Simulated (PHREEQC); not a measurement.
Part of a PHREEQC output (ion-association model, wateq4f.dat) (species under 1e-09 mol/kgw left out):

```
Initial solution 1.

-----------------------------Solution composition------------------------------

	Elements           Molality       Moles

	F                 1.921e-01   1.921e-01
	N(-3)             2.406e-02   2.406e-02
	Si                1.200e-02   1.200e-02

----------------------------Description of solution----------------------------

                                       pH  =   2.077      Charge balance
                                       pe  =   4.000
                        Activity of water  =   0.997
                 Ionic strength (mol/kgw)  =   4.583e-02
                       Mass of water (kg)  =   1.000e+00
                 Total alkalinity (eq/kg)  =  -1.681e-01
                       Temperature (°C)  =  25.00
                  Electrical balance (eq)  =  -5.898e-17
 Percent error, 100*(Cat-|An|)/(Cat+|An|)  =  -0.00
                               Iterations  =  17
                                  Total H  = 1.112287e+02
                                  Total O  = 5.550622e+01

----------------------------Distribution of species----------------------------

                                               Log       Log       Log    mole V
   Species          Molality    Activity  Molality  Activity     Gamma  cm³/mol

   H+              9.767e-03   8.373e-03    -2.010    -2.077    -0.067      0.00
   H2O             5.551e+01   9.975e-01     1.744    -0.001     0.000     18.07
F             1.921e-01
   HF              7.689e-02   7.771e-02    -1.114    -1.110     0.005     (0)
   H2F2            1.557e-02   1.574e-02    -1.808    -1.803     0.005     (0)
   SiF6-2          1.200e-02   5.702e-03    -1.921    -2.244    -0.323     (0)
   F-              7.572e-03   6.189e-03    -2.121    -2.208    -0.088     (0)
   HF2-            2.258e-03   1.845e-03    -2.646    -2.734    -0.088     (0)
N(-3)         2.406e-02
   NH4+            2.406e-02   1.988e-02    -1.619    -1.702    -0.083     (0)
   NH3             1.353e-09   1.353e-09    -8.869    -8.869     0.000     (0)
Si            1.200e-02
   SiF6-2          1.200e-02   5.702e-03    -1.921    -2.244    -0.323     (0)

------------------------------Saturation indices-------------------------------

  Phase               SI** log IAP   log K(298 K,   1 atm)

  Chalcedony       -7.32    -10.87   -3.55  SiO2
  Cristobalite     -7.28    -10.87   -3.59  SiO2
  H2(g)           -12.15    -15.30   -3.15  H2
  H2O(g)           -1.51     -0.00    1.51  H2O
  NH3(g)          -10.64     -8.87    1.77  NH3
  O2(g)           -58.88    -61.77   -2.89  O2
  Quartz           -6.89    -10.87   -3.98  SiO2
  Silicagel        -7.85    -10.87   -3.02  SiO2
  SiO2(a)          -8.16    -10.87   -2.71  SiO2

**For a gas, SI = log10(fugacity). Fugacity = pressure * phi / 1 atm.
  For ideal gases, phi = 1.
```

What share of the F does its main species hold, and what mean charge does dissolved F carry?

HF holds 40 % of the F; over all its species the charge per F is -0.18.

No solid was allowed to form. wateq4f.dat counts part of the HF as a dimer, H2F2, which phreeqc.dat doesn't know; its constant is uncertain. SiF6-2 is the database's only silicon fluoride. Rows of some solids may be left out of the saturation table. The pe isn't typed and stays at its default of 4, so the indices of metals, sulfur and redox gases mean little.
